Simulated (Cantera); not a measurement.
Fluorocarbon and chlorocarbon gases: CCl4 + H2

Feed: 1 mol CCl4, a varied amount of H2, held at 2425 K and 26.3 Torr.

Method: chemical equilibrium by Gibbs-energy minimisation in Cantera with the NASA 1993 tables (ideal gas, pure condensed phases). Candidate condensed phases: C, C6H6, C7H8, C8H18; 91 gas species. The numbers say what is thermodynamically allowed, not how fast it happens.

```json
[
 {"n(H2) (mol)": "0.21", "log p Cl": "-1.51", "log p HCl": "-2.44", "log p H2": "-5.65", "log p H": "-4.57", "log p Cl2": "-3.92", "log p C2H2 (acetylene)": "-7.76", "n C(graphite)": "1.000"},
 {"n(H2) (mol)": "0.34", "log p Cl": "-1.54", "log p HCl": "-2.23", "log p H2": "-5.17", "log p H": "-4.33", "log p Cl2": "-3.98", "log p C2H2 (acetylene)": "-7.28", "n C(graphite)": "1.000"},
 {"n(H2) (mol)": "0.55", "log p Cl": "-1.60", "log p HCl": "-2.02", "log p H2": "-4.64", "log p H": "-4.07", "log p Cl2": "-4.10", "log p C2H2 (acetylene)": "-6.75", "n C(graphite)": "1.000"},
 {"n(H2) (mol)": "0.91", "log p Cl": "-1.72", "log p HCl": "-1.81", "log p H2": "-3.98", "log p H": "-3.74", "log p Cl2": "-4.33", "log p C2H2 (acetylene)": "-6.09", "n C(graphite)": "0.999"},
 {"n(H2) (mol)": "1.5", "log p Cl": "-1.98", "log p HCl": "-1.63", "log p H2": "-3.10", "log p H": "-3.30", "log p Cl2": "-4.86", "log p C2H2 (acetylene)": "-5.21", "n C(graphite)": "0.998"},
 {"n(H2) (mol)": "2.4", "log p Cl": "-2.34", "log p HCl": "-1.61", "log p H2": "-2.34", "log p H": "-2.92", "log p Cl2": "-5.57", "log p C2H2 (acetylene)": "-4.45", "n C(graphite)": "0.989"},
 {"n(H2) (mol)": "3.9", "log p Cl": "-2.61", "log p HCl": "-1.70", "log p H2": "-1.97", "log p H": "-2.73", "log p Cl2": "-6.13", "log p C2H2 (acetylene)": "-4.07", "n C(graphite)": "0.969"}
]
```
log p: log10 of the partial pressure in bar; n: condensed amount in mol.

From 0.21 mol H2 to 3.9 mol H2 the condensed part is C(graphite). The main C-bearing gas is C2Cl2 at 0.21 mol H2 and C2H2 (acetylene) at 3.9 mol H2.
